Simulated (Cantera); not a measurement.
Standard-state values (1 bar) from the NASA 1993 polynomials, evaluated with Cantera. Values are per mole of reaction as written; species without (g) are pure solids or liquids, kept so even where they would boil at 1 bar. VN, VO: taken at fixed stoichiometry.

Problem. Between 300 and 1575 K, where is each reaction favourable under standard conditions?
- N(g) + 2 VO2(g) → NO2(g) + 2 VO
- O2(g) + 2 VN → 2 N(g) + 2 VO
- 8 V + 3 N2O(g) → 6 VN + V2O3

Solution. 
- N(g) + 2 VO2(g) → NO2(g) + 2 VO: ΔG° is -727 kJ at 300 K and -300 kJ at 1575 K; it stays negative (K > 1). ΔH° is -786 kJ and ΔS° -308 J/K at 1575 K.
- O2(g) + 2 VN → 2 N(g) + 2 VO: ΔG° is 485 kJ at 300 K and 321 kJ at 1575 K; it stays positive (K < 1). ΔH° is 544 kJ and ΔS° 142 J/K at 1575 K.
- 8 V + 3 N2O(g) → 6 VN + V2O3: ΔG° is -2596 kJ at 300 K and -1929 kJ at 1575 K; it stays negative (K > 1). ΔH° is -2702 kJ and ΔS° -491 J/K at 1575 K.
